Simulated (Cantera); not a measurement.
A closed system holds: 1 mol SiC, 2.1 mol CO2, 36 mol N2, held at 975 °C and 3.80 Pa.

Method: chemical equilibrium by Gibbs-energy minimisation in Cantera with the NASA 1993 tables (ideal gas, pure condensed phases). Candidate condensed phases: C, Si, SiC, SiO2, Si2N2O, Si3N4; 34 gas species. N2 is the only nitrogen source here; it is nearly inert below about 1500 K, so the nitride shown seldom forms there in practice. Mutual solubility and eutectic melting of coexisting phases are not modelled. The tables hold silica as quartz up to 1696 K and as liquid above; real silica turns to tridymite and cristobalite and melts near 1996 K. The numbers say what is thermodynamically allowed, not how fast it happens.

Question: What is the equilibrium state?

Answer: 
| Item | Result |
|---|---|
| x(N2) | 0.920 |
| x(CO) | 0.0798 |
| x(SiO) | 0.000513 |
| n(SiO2(β-quartz)) | 0.393 mol |
| n(Si2N2O(s)) | 0.293 mol |
| gas amount | 38.83 mol |
| log10 activity of C(graphite) (absent) | -2.45 |
| log10 activity of Si(s) (absent) | -4.03 |
